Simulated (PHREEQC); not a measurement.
Model water analysis in mg/L, 25 °C, pH 3.78, pe 9.9:

```json
[
 {"constituent": "Na", "mg/L": "22.5"},
 {"constituent": "K", "mg/L": "0.355"},
 {"constituent": "Ca", "mg/L": "21.7"},
 {"constituent": "Mg", "mg/L": "55.7"},
 {"constituent": "Cl", "mg/L": "19.8"},
 {"constituent": "S(6) as SO4", "mg/L": "389"},
 {"constituent": "Mn(2)", "mg/L": "0.106"},
 {"constituent": "Cd", "mg/L": "7.2"},
 {"constituent": "Fe(3)", "mg/L": "41.8"}
]
```

Cl is adjusted to close the charge balance.
Valence states are taken as typed.

Computed with PHREEQC (ion-association model, wateq4f.dat).

### Question
Give the saturation index SI = log(IAP/K) of Epsomite (MgSO4:7H2O), Jarosite-Na (NaFe3(SO4)2(OH)6), Gypsum (CaSO4:2H2O), Fe(OH)3(a) (Fe(OH)3), Hematite (Fe2O3), Goethite (FeOOH), before anything precipitates. Which could form?

### Answer
Epsomite -3.49; Jarosite-Na +3.39; Gypsum -1.66; Fe(OH)3(a) +1.07; Hematite +15.93; Goethite +6.96. Supersaturated: Jarosite-Na, Fe(OH)3(a), Hematite, Goethite. (pH 3.78.)
